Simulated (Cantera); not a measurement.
A Cantera script and its output.

```python
import numpy as np
import cantera as ct

gas = ct.Solution("gri30.yaml")


def delay(T, t_max=10):
    gas.TPX = T, 500000, {'C2H4': 1, 'O2': 2.14, 'N2': 8.06}
    reactor = ct.IdealGasConstPressureReactor(gas, clone=False)
    net = ct.ReactorNet([reactor])
    net.rtol, net.atol = 1e-8, 1e-16
    while net.time < t_max:
        t_old, T_old = net.time, reactor.T
        net.step()
        if reactor.T > T + 400:  # ignition: a rise of 400 K
            return t_old + (T + 400 - T_old) / (reactor.T - T_old) * (net.time - t_old)
    return np.nan


taus = []
for T in [1048, 1123, 1198, 1273, 1348, 1423]:
    taus.append(delay(T))
    print(f"T0 = {T:6g} K   tau = {taus[-1]:.4e} s")
```

It prints:

```
T0 =   1048 K   tau = 4.4742e-02 s
T0 =   1123 K   tau = 6.6191e-03 s
T0 =   1198 K   tau = 8.2656e-04 s
T0 =   1273 K   tau = 1.3857e-04 s
T0 =   1348 K   tau = 3.3066e-05 s
T0 =   1423 K   tau = 1.3734e-05 s
```

Computed with Cantera and GRI-Mech 3.0 (53 species, 325 reactions). GRI-Mech 3.0 was tuned for natural gas; its chemistry of ethylene as a main component is partial and can be far from experiment.
